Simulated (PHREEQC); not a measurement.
Model water analysis in mmol/kgw, 25 °C, pH 5.77, pe -0.7: Na 0.00703; K 0.00032; Ca 0.0025; Mg 0.00542; Cl 0.00383; S(6) 0.00391; Alkalinity (meq/kgw) 0.0106; Mn(2) 4.43e-05; B 0.00063; Ba 8.44e-06; Si 0.000214; N(-3) 8.45e-06; Fe(2) 3.63e-06.

Valence states are taken as typed.

All values are PHREEQC results (ion-association model, phreeqc.dat), not measurements.

| quantity | before | after |
|---|---|---|
| CO2 (mol/kgw) | 4.67e-5 | 2.18e-5 |
| HCO3- (mol/kgw) | 1.23e-5 | 1.14e-5 |
| MgSO4 (mol/kgw) | 4.68e-9 | 4.69e-9 |
| CaSO4 (mol/kgw) | 1.64e-9 | 1.64e-9 |
| MgHCO3+ (mol/kgw) | 7.58e-10 | 7.05e-10 |
| HSO4- (mol/kgw) | 6.31e-10 | 3.16e-10 |
| SI of Quartz (SiO2) | -2.69 | -2.69 |
| SI of Barite (BaSO4) | -3.66 | -3.66 |

Name the change that produced these shifts.
A) N(-3) from 8.45e-06 to 2.53e-05 mmol/kgw
B) pH from 5.77 to 6.07 at the same alkalinity
C) all concentrations times 2 at the same typed pH

B, pH from 5.77 to 6.07 at the same alkalinity

No solid was allowed to form.
